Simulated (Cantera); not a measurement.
A closed system holds: 1 mol CHF₃, 1.2 mol F₂, at 2025 K and 0.0100 bar.

These are equilibrium values from Cantera (NASA tables, ideal gas, pure condensed phases), not measurements of a reactor. Gases not in the tables: C₂F₆ and larger saturated fluorocarbons. Rates play no part.

```
species   before     after
-------  -------  --------
F          0.174     0.445
HF         0.413     0.277
CF₄        0.408     0.277
CF₂      0.00377  0.000391
CF₃      0.00115  0.000305
```
Gas species are given as mole fractions.

Problem. What was changed between the two runs?
A. temperature from 2025 K to 3398.15 K
B. F₂ from 1.2 to 1.8 mol
C. F₂ from 1.2 to 0.32 mol
D. temperature from 2025 K to 800 K

Solution. B, F₂ from 1.2 to 1.8 mol
